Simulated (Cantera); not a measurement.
Input: 1 mol C2F6, 0.65 mol CH4, 1.6 mol H2, held at 1000 K and 0.000220 bar.

These are equilibrium values from Cantera (NASA tables, ideal gas, pure condensed phases), not measurements of a reactor. Candidate condensed phases: C, C6H6, C7H8, C8H18; 95 gas species. The feed counts by its element totals alone. Gases not in the tables: C2F6 and larger saturated fluorocarbons. Rates play no part.

Base state: HF 0.991, CF4 0.00855 (mole fractions); condensed: C(graphite).

Question: What changes in the equilibrium state with this change: C2F6 replaced by CHF3?

Answer: 
```json
[
 {"species": "HF", "before": "0.991", "after": "0.612"},
 {"species": "H2", "before": "<1e-9", "after": "0.388"},
 {"species": "CF4", "before": "0.00855", "after": "<1e-9"},
 {"species": "C(graphite), mol", "before": "2.60", "after": "1.65"}
]
```
